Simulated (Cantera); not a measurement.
Source: NASA polynomial tables (part measured, part estimated), evaluated in Cantera. Values are per mole of reaction as written; species without (g) are pure solids or liquids, kept so even where they would boil at 1 bar.

2 Pb + O2(g) ⇌ 2 PbO

| T (K) | ΔH° (kJ) | ΔS° (J/K) | ΔG° (kJ) | log10 K | condensed phases |
|---|---|---|---|---|---|
| 400 | -437.6 | -198.5 | -358.2 | 46.77 | Pb(s), PbO(red) |
| 475 | -436.3 | -195.7 | -343.4 | 37.76 | Pb(s), PbO(red) |
| 550 | -435.0 | -193.0 | -328.8 | 31.23 | Pb(s), PbO(red) |
| 625 | -443.2 | -206.6 | -314.0 | 26.24 | Pb(l), PbO(red) |
| 700 | ___ | ___ | ___ | ___ | Pb(l), PbO(red) |
| 775 | -440.0 | -202.1 | -283.4 | 19.10 | Pb(l), PbO(yellow) |
| 850 | ___ | ___ | ___ | ___ | Pb(l), PbO(yellow) |
| 925 | -437.3 | -198.9 | -253.3 | 14.30 | Pb(l), PbO(yellow) |
| 1000 | -435.7 | -197.3 | -238.4 | 12.45 | Pb(l), PbO(yellow) |

Problem. Some entries are withheld; supply them.

Solution. 
- 700, ΔH° (kJ): -441.8
- 700, ΔS° (J/K): -204.5
- 700, ΔG° (kJ): -298.6
- 700, log10 K: 22.28
- 850, ΔH° (kJ): -438.7
- 850, ΔS° (J/K): -200.5
- 850, ΔG° (kJ): -268.3
- 850, log10 K: 16.48
